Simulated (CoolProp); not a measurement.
A single-stage vapour-compression cycle with the fluid: evaporating at 297.15 K (dew point), condensing at 325.15 K (bubble point), superheat 0 K, subcooling 8 K, compressor efficiency 0.9, no pressure losses. The same conditions are run with several fluids, on thermodynamics alone (safety and materials aside).

Values from CoolProp's reference Helmholtz-energy equation of state of each fluid (n-butane: Bücker 2006; R1336mzz(Z): McLinden 2020; R142b: Lemmon 2006; cis-2-butene: Lemmon 2005; n-perfluorobutane: Gao 2022; R1234ze(E): Thol 2016).

```tsv
fluid	cooling COP	pressure ratio	discharge temperature (K)	refrigerating effect (kJ/kg)	volumetric capacity (kJ/m³)
n-butane	8.93	2.21	325.1	312	1870
R1336mzz(Z)	8.99	2.70	325.1	144	705
R142b	8.91	2.19	327.6	176	2580
cis-2-butene	9.04	2.28	328.3	348	1750
n-perfluorobutane	8.28	2.26	325.1	65.2	1800
R1234ze(E)	8.64	2.17	325.1	139	3560
```

The compression ends wet for: n-butane; R1336mzz(Z); n-perfluorobutane; R1234ze(E).
